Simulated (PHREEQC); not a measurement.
Make-up at 25 °C: 0.044 mol/kgw NH4HF2, 0.022 mol/kgw (NH4)2SiF6, 0.79 mol/kgw H3PO4 and 0.055 mol/kgw H2SO4. Closed to the air; pH follows from the charge balance.

All values are PHREEQC results (ion-association model, phreeqc.dat), not measurements.

Q: Give the saturation index SI = log(IAP/K) of Chalcedony (SiO2), Quartz (SiO2), before anything precipitates. Which could form?

A: Chalcedony -5.68; Quartz -5.25. All of them are undersaturated. (pH 1.07.)

SiF6-2 is the database's only silicon fluoride.

A positive SI says that a solid can form, not how fast.
